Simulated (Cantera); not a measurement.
Standard-state values (1 bar) from the NASA 1993 polynomials, evaluated with Cantera. Values are per mole of reaction as written; species without (g) are pure solids or liquids, kept so even where they would boil at 1 bar. VO: taken at fixed stoichiometry.

Question: Between 1448 and 2348 K, where is each reaction favourable under standard conditions?
- 2 V₂O₅ + 3 N₂(g) = 4 VO + 6 NO(g)

Answer: 
- 2 V₂O₅ + 3 N₂(g) = 4 VO + 6 NO(g): ΔG° is 1163 kJ at 1448 K and 752 kJ at 2348 K; it stays positive (K < 1). ΔH° is 1994 kJ and ΔS° 529 J/K at 2348 K.
